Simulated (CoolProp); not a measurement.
The fluid at 409.35 K and 1.13 MPa is throttled through a valve to 0.06 MPa with no heat exchange. The same conditions are run with several fluids, on thermodynamics alone (safety and materials aside).

The numbers come from the reference Helmholtz-energy equation of state of each fluid (n-perfluorobutane: Gao 2022; R22: Kamei 1995; sulfur hexafluoride: Guder 2009; R1234ze(E): Thol 2016; oxygen: Schmidt 1985) in CoolProp.

Problem. Rank n-perfluorobutane, R22, sulfur hexafluoride, R1234ze(E), oxygen by temperature change (K), highest first.

Solution. oxygen (-1.4), sulfur hexafluoride (-4.4), n-perfluorobutane (-7.6), R1234ze(E) (-8.9), R22 (-9.7)

```json
[
 {"fluid": "n-perfluorobutane", "final density (kg/m³)": "4.31"},
 {"fluid": "R22", "final density (kg/m³)": "1.57"},
 {"fluid": "sulfur hexafluoride", "final density (kg/m³)": "2.61"},
 {"fluid": "R1234ze(E)", "final density (kg/m³)": "2.07"},
 {"fluid": "oxygen", "final density (kg/m³)": "0.566"}
]
```

Above 300 K oxygen's equation is extrapolated.
